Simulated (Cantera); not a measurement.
A closed system holds: 1 mol SiH₄, 0.0096 mol C₃H₈, 27 mol H₂.

Cantera equilibrium calculation (NASA polynomials, part measured and part estimated; ideal gas, pure solids and liquids). Candidate condensed phases: C, C₆H₆, C₇H₈, C₈H₁₈, Si, SiC; 87 gas species. Mutual solubility and eutectic melting of coexisting phases are not modelled. Equilibrium is a limit: real reactors are often held back by kinetics, nucleation or transport.

Stable condensed phases, one row left out:

```
T in °C \ P in Pa
            100    220    460   1000   2200   4600  10000  22000  46000 100000
   2100       A      A      A      A      A      A      B      B      C      C
   2075       A      A      A      A      A      A      B      C      C      C
   2050       A      A      A      A      A      B      B      C      C      C
   2025       A      A      A      A      A      B      C      C      C      C
   2000       A      A      A      A      A      B      C      C      C      C
   1950       A      A      A      A      B      C      C      C      C      C
   1925       A      A      A      A      B      C      C      C      C      C
   1900       A      A      A      A      C      C      C      C      C      C
   1875       A      A      A      B      C      C      C      C      C      C
   1850       A      A      A      C      C      C      C      C      C      C
   1825       A      A      B      C      C      C      C      C      C      C
```

A: gas only; B: Si; C: Si + SiC.

**Question.** Give the row for 1975 °C.

**Answer.** 100: gas only; 220: gas only; 460: gas only; 1000: gas only; 2200: Si; 4600: Si; 10000: Si + SiC; 22000: Si + SiC; 46000: Si + SiC; 100000: Si + SiC.
